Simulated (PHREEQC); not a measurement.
PHREEQC input (ion-association model, phreeqc.dat):

```
SOLUTION 1
  temp 25
  units mol/kgw
  pH 7 charge
  S(6) 0.275
  Cu(2) 0.275
END
```

Output (species under 1e-12 mol/kgw left out):

```
Initial solution 1.

-----------------------------Solution composition------------------------------

	Elements           Molality       Moles

	Cu(2)             2.750e-01   2.750e-01
	S(6)              2.750e-01   2.750e-01

----------------------------Description of solution----------------------------

                                       pH  =   4.392      Charge balance
                                       pe  =   4.000
    Specific Conductance (µS/cm,  25°C)  = 17282
                        Density (g/cm³)  =   1.03989
                               Volume (L)  =   1.00385
                        Activity of water  =   0.993
                 Ionic strength (mol/kgw)  =   5.072e-01
                       Mass of water (kg)  =   1.000e+00
                 Total alkalinity (eq/kg)  =  -1.447e-12
                       Temperature (°C)  =  25.00
                  Electrical balance (eq)  =   6.673e-12
 Percent error, 100*(Cat-|An|)/(Cat+|An|)  =   0.00
                               Iterations  =  13
                                  Total H  = 1.110128e+02
                                  Total O  = 5.660641e+01

----------------------------Distribution of species----------------------------

                                               Log       Log       Log    mole V
   Species          Molality    Activity  Molality  Activity     Gamma  cm³/mol

   H+              5.311e-05   4.057e-05    -4.275    -4.392    -0.117      0.00
   OH-             3.925e-10   2.478e-10    -9.406    -9.606    -0.200     -2.91
   H2O             5.551e+01   9.932e-01     1.744    -0.003     0.000     18.07
Cu(2)         2.750e-01
   CuSO4           1.481e-01   1.665e-01    -0.829    -0.779     0.051     13.09
   Cu+2            1.267e-01   3.150e-02    -0.897    -1.502    -0.604    -25.43
   Cu2(OH)2+2      8.984e-05   2.602e-05    -4.047    -4.585    -0.538     (0)
   CuOH+           1.188e-05   7.711e-06    -4.925    -5.113    -0.188     (0)
   Cu(OH)2         3.510e-07   3.944e-07    -6.455    -6.404     0.051     (0)
S(6)          2.750e-01
   CuSO4           1.481e-01   1.665e-01    -0.829    -0.779     0.051     13.09
   SO4-2           1.267e-01   2.588e-02    -0.897    -1.587    -0.690     17.08
   HSO4-           1.392e-04   1.021e-04    -3.856    -3.991    -0.135     40.88

------------------------------Saturation indices-------------------------------

  Phase               SI** log IAP   log K(298 K,   1 atm)

  H2(g)           -16.83    -19.93   -3.10  H2
  H2O(g)           -1.51     -0.00    1.50  H2O
  O2(g)           -49.63    -52.52   -2.89  O2

**For a gas, SI = log10(fugacity). Fugacity = pressure * phi / 1 atm.
  For ideal gases, phi = 1.
```

No solid was allowed to form. Rows of some solids may be left out of the saturation table. The pe isn't typed and stays at its default of 4, so the indices of metals, sulfur and redox gases mean little.
